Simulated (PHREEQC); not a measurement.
0.27 mol of Pyrite (FeS2) reacts with 1 kg of water holding 0.0015 mol/kgw HCl and 0.0013 mol/kgw NaHCO3 at 25 °C by the database's rate law, with log area 1.7 (m² per mol), exponents 0.67, 0.5 (O2) and -0.11 (H+). O2 is buffered at 0.21 atm. The system is closed to CO2. The run lets Goethite, Halite precipitate or redissolve, and no other solid.

All values are PHREEQC results (ion-association model, phreeqc.dat), not measurements.

**Question.** Predict pH at time (s) = 442000, 1110000.

**Answer.** 
```json
[
 {"time (s)": "442000", "pH": "2.37"},
 {"time (s)": "1110000", "pH": "2.06"}
]
```

Complexes and solids missing from the database can't appear.
